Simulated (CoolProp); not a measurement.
The fluid at 332.65 K and 0.0416 MPa is compressed adiabatically to 0.204 MPa with isentropic efficiency 1. The same conditions are run with several fluids, on thermodynamics alone (safety and materials aside).

Values from CoolProp's reference Helmholtz-energy equation of state of each fluid (R245ca: Zhou 2016; CH2F2 (R32): Tillner-Roth 1997; R1234yf: Lemmon 2022; R134a: Tillner-Roth 1994; neopentane: Lemmon 2006).

### Question
Rank R245ca, CH2F2 (R32), R1234yf, R134a, neopentane by work (kJ/kg), highest first.

### Answer
CH2F2 (R32) (96.8), neopentane (62.7), R134a (45.9), R1234yf (40.5), R245ca (33.8)

```
fluid        final temperature (K)  final density (kg/m³)
-----------  ---------------------  ---------------------
R245ca                       368.7                   9.26
CH2F2 (R32)                  434.5                   2.96
R1234yf                      374.9                   7.62
R134a                        383.1                   6.64
neopentane                   367.1                   5.01
```
